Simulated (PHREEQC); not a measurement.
Part of a PHREEQC output (ion-association model, wateq4f.dat) (species under 1e-09 mol/kgw left out):

```
Initial solution 1.

-----------------------------Solution composition------------------------------

	Elements           Molality       Moles

	B                 2.680e-02   2.680e-02
	Na                2.634e-01   2.634e-01
	P                 2.500e-01   2.500e-01

----------------------------Description of solution----------------------------

                                       pH  =   5.472      Charge balance
                                       pe  =   4.000
                        Activity of water  =   0.991
                 Ionic strength (mol/kgw)  =   2.736e-01
                       Mass of water (kg)  =   1.000e+00
                 Total alkalinity (eq/kg)  =   1.340e-02
                       Temperature (°C)  =  25.00
                  Electrical balance (eq)  =  -1.889e-09
 Percent error, 100*(Cat-|An|)/(Cat+|An|)  =  -0.00
                               Iterations  =   8
                                  Total H  = 1.115794e+02
                                  Total O  = 5.658662e+01

----------------------------Distribution of species----------------------------

                                               Log       Log       Log    mole V
   Species          Molality    Activity  Molality  Activity     Gamma  cm³/mol

   H+              4.296e-06   3.375e-06    -5.367    -5.472    -0.105      0.00
   OH-             4.313e-09   2.939e-09    -8.365    -8.532    -0.167     (0)
   H2O             5.551e+01   9.908e-01     1.744    -0.004     0.000     18.07
B             2.680e-02
   H3BO3           2.679e-02   2.854e-02    -1.572    -1.545     0.027     (0)
   H2BO3-          7.477e-06   4.865e-06    -5.126    -5.313    -0.187     (0)
Na            2.634e-01
   Na+             2.618e-01   1.907e-01    -0.582    -0.720    -0.138     (0)
   NaHPO4-         1.617e-03   1.176e-03    -2.791    -2.930    -0.138     (0)
P             2.500e-01
   H2PO4-          2.364e-01   1.719e-01    -0.626    -0.765    -0.138     (0)
   HPO4-2          1.186e-02   3.163e-03    -1.926    -2.500    -0.574     (0)
   NaHPO4-         1.617e-03   1.176e-03    -2.791    -2.930    -0.138     (0)
   H3PO4           8.021e-05   8.543e-05    -4.096    -4.068     0.027     (0)
   PO4-3           8.266e-09   4.225e-10    -8.083    -9.374    -1.292     (0)

------------------------------Saturation indices-------------------------------

  Phase               SI** log IAP   log K(298 K,   1 atm)

  H2(g)           -18.94    -22.09   -3.15  H2
  H2O(g)           -1.51     -0.00    1.51  H2O
  O2(g)           -45.31    -48.20   -2.89  O2

**For a gas, SI = log10(fugacity). Fugacity = pressure * phi / 1 atm.
  For ideal gases, phi = 1.
```

Q: What share of the P does its main species hold, and what mean charge does dissolved P carry?

A: H2PO4- holds 95 % of the P; over all its species the charge per P is -1.05.

This is a speciation only: nothing precipitates in the calculation. H3PO4, which wateq4f.dat lacks, is added to it with the constant of phreeqc.dat. Rows of some solids may be left out of the saturation table. The pe isn't typed and stays at its default of 4, so the indices of metals, sulfur and redox gases mean little.
